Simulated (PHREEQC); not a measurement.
PHREEQC input (ion-association model, wateq4f.dat):

```
SOLUTION_MASTER_SPECIES
  An  An-  0  An  62.0  # stands for a non-complexing anion
SOLUTION_SPECIES
  An- = An-
    -log_k 0
    -gamma 3.0 0
PHASES
  Fix_H+
    H+ = H+
    -log_k 0
SOLUTION 1
  temp 25
  units mmol/kgw
  pH 7 charge
  F 0.54
  Na 50.54
  Cl 0.0022
  Cu(2) 0.0011
  An 50
END
SELECTED_OUTPUT 1
  -reset false
  -pH true
  -pe true
  -ionic_strength true
  -water true
  -totals Cl Cu F Na Cu(1) Cu(2)
  -molalities Hfo_wOH Hfo_wOH2+ Hfo_wO- Hfo_sOH Hfo_sOH2+ Hfo_sO- Hfo_sOCu+ Hfo_wOCu+ Hfo_wF Hfo_wOHF-
  -saturation_indices Tenorite Atacamite Halite CuF2:2H2O
USER_PUNCH 1
  -headings sigma psi
  10 PUNCH EDL("sigma", "Hfo"), EDL("psi", "Hfo")
PRINT
  -reset false
USE solution 1
SURFACE 1
  Hfo_wOH 0.000651685 600 0.29
  Hfo_sOH 1.62921e-05
EQUILIBRIUM_PHASES 1
  Fix_H+ -3 HAn 10
    -force_equality true
  O2(g) -0.68 10
END
# ... the last block is repeated for the other 16 points of pH, with NaOH or the acid as the point needs
```

Selected output (columns that matter, 17 of 17 rows; pH added in front):

```
pH	mu	Cu	F	Na	m_Hfo_wOH	m_Hfo_wOH2+	m_Hfo_wO-	m_Hfo_sOH	si_Tenorite	si_Atacamite	si_Halite	si_CuF2:2H2O	sigma	psi
3	0.05191	1.0996e-06	0.00027424	0.05054	5.1874e-06	0.00038074	1.6191e-09	2.1898e-07	-7.9008	-16.651	-8.7128	-9.7321	0.21702	0.14341
3.38	0.051208	1.0979e-06	0.00025208	0.05054	9.8235e-06	0.00035393	6.2462e-09	4.3992e-07	-7.1401	-15.509	-8.7119	-9.4749	0.1985	0.13921
3.75	0.050913	1.0887e-06	0.00024531	0.05054	1.8852e-05	0.00033812	2.4079e-08	8.5981e-07	-6.4032	-14.405	-8.7115	-9.3193	0.18308	0.13525
4.12	0.050778	1.0435e-06	0.00025093	0.05054	3.5491e-05	0.00032703	8.8236e-08	1.5896e-06	-5.6815	-13.332	-8.7114	-9.2267	0.16643	0.13047
4.5	0.050707	8.5541e-07	0.00026763	0.05054	6.371e-05	0.00031528	2.9493e-07	2.7e-06	-5.0078	-12.364	-8.7113	-9.2143	0.14626	0.12396
4.88	0.050663	4.5024e-07	0.00029343	0.05054	0.00010507	0.00029912	8.4544e-07	4.0773e-06	-4.5267	-11.782	-8.7112	-9.3947	0.12407	0.11569
5.25	0.050633	1.4164e-07	0.00032509	0.05054	0.00015763	0.00027697	2.0552e-06	5.5792e-06	-4.2894	-11.678	-8.7112	-9.8007	0.1026	0.1062
5.62	0.050611	3.4488e-08	0.00036081	0.05054	0.0002196	0.0002483	4.4493e-06	7.1464e-06	-4.1642	-11.797	-8.7112	-10.322	0.082825	0.095635
6	0.050592	7.7172e-09	0.00039901	0.05054	0.00028771	0.00021397	8.8621e-06	8.6552e-06	-4.0595	-11.968	-8.7111	-10.888	0.064981	0.083918
6.38	0.050577	1.81e-09	0.00043595	0.05054	0.00035313	0.00017832	1.602e-05	9.9099e-06	-3.9523	-12.133	-8.7111	-11.463	0.04964	0.071386
6.75	0.050564	5.2958e-10	0.00046815	0.05054	0.00040739	0.00014628	2.5992e-05	1.0803e-05	-3.8451	-12.289	-8.7111	-12.034	0.036746	0.058259
7.12	0.050554	2.5343e-10	0.00049451	0.05054	0.00044786	0.00011979	3.8359e-05	1.1364e-05	-3.7422	-12.453	-8.7111	-12.623	0.025407	0.043937
7.5	0.050544	2.1577e-10	0.00051417	0.05054	0.00047442	9.9338e-05	5.1906e-05	1.1664e-05	-3.6495	-12.648	-8.7111	-13.257	0.014946	0.027747
7.88	0.050535	2.3558e-10	0.00052655	0.05054	0.00048875	8.4631e-05	6.466e-05	1.1785e-05	-3.573	-12.875	-8.7111	-13.92	0.0052429	0.010148
8.25	0.050531	2.6745e-10	0.00053326	0.050545	0.00049492	7.3798e-05	7.6036e-05	1.1811e-05	-3.5098	-13.118	-8.711	-14.585	-0.0040697	-0.007898
8.62	0.050547	3.0582e-10	0.00053671	0.050569	0.00049624	6.4524e-05	8.7432e-05	1.178e-05	-3.4496	-13.368	-8.7109	-15.26	-0.014079	-0.026267
9	0.050566	3.571e-10	0.00053843	0.0506	0.00049366	5.5304e-05	0.00010095	1.1689e-05	-3.3817	-13.612	-8.7106	-15.949	-0.026115	-0.044919
```

The database's constant for dissolved Cu(OH)2 is higher than later reviews accept. The oxide is taken as insoluble; below pH 4 it would dissolve.
